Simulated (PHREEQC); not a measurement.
PHREEQC input (ion-association model, phreeqc.dat):

```
SOLUTION 1
  temp 5
  units mol/kgw
  pH 7 charge
  F 0.07005
  K 5e-05
  Si 0.00012
END
```

Output (species under 1e-08 mol/kgw left out):

```
Initial solution 1.

-----------------------------Solution composition------------------------------

	Elements           Molality       Moles

	F                 7.005e-02   7.005e-02
	K                 5.000e-05   5.000e-05
	Si                1.200e-04   1.200e-04

----------------------------Description of solution----------------------------

                                       pH  =   2.083      Charge balance
                                       pe  =   4.000
    Specific Conductance (µS/cm,   5°C)  = 1952
                        Density (g/cm³)  =   1.00069
                               Volume (L)  =   1.00072
                        Activity of water  =   0.999
                 Ionic strength (mol/kgw)  =   9.172e-03
                       Mass of water (kg)  =   1.000e+00
                 Total alkalinity (eq/kg)  =  -7.000e-02
                       Temperature (°C)  =   5.00
                  Electrical balance (eq)  =  -7.282e-13
 Percent error, 100*(Cat-|An|)/(Cat+|An|)  =  -0.00
                               Iterations  =  17
                                  Total H  = 1.110820e+02
                                  Total O  = 5.550622e+01

----------------------------Distribution of species----------------------------

                                               Log       Log       Log    mole V
   Species          Molality    Activity  Molality  Activity     Gamma  cm³/mol

   H+              9.002e-03   8.267e-03    -2.046    -2.083    -0.037      0.00
   H2O             5.551e+01   9.987e-01     1.744    -0.001     0.000     18.02
F             7.005e-02
   HF              5.915e-02   5.927e-02    -1.228    -1.227     0.001     11.23
   F-              7.440e-03   6.744e-03    -2.128    -2.171    -0.043     -1.88
   HF2-            1.372e-03   1.246e-03    -2.863    -2.905    -0.042     20.63
   SiF6-2          1.200e-04   8.229e-05    -3.921    -4.085    -0.164     40.61
K             5.000e-05
   K+              5.000e-05   4.533e-05    -4.301    -4.344    -0.043      8.15
Si            1.200e-04
   SiF6-2          1.200e-04   8.229e-05    -3.921    -4.085    -0.164     40.61

------------------------------Saturation indices-------------------------------

  Phase               SI** log IAP   log K(278 K,   1 atm)

  Chalcedony       -9.97    -13.77   -3.80  SiO2
  H2(g)           -12.19    -15.22   -3.03  H2
  H2O(g)           -2.06     -0.00    2.06  H2O
  O2(g)           -66.14    -68.85   -2.71  O2
  Quartz           -9.47    -13.77   -4.30  SiO2
  SiO2(a)         -10.88    -13.77   -2.89  SiO2

**For a gas, SI = log10(fugacity). Fugacity = pressure * phi / 1 atm.
  For ideal gases, phi = 1.
```

No solid was allowed to form. Constants without temperature data keep their 25 °C values here. SiF6-2 is the database's only silicon fluoride. Rows of some solids may be left out of the saturation table. The pe isn't typed and stays at its default of 4, so the indices of metals, sulfur and redox gases mean little. The printed conductance leaves out ions that have no diffusion coefficient in the database. Solids whose constants lack an enthalpy keep their 25 °C log K in the table.
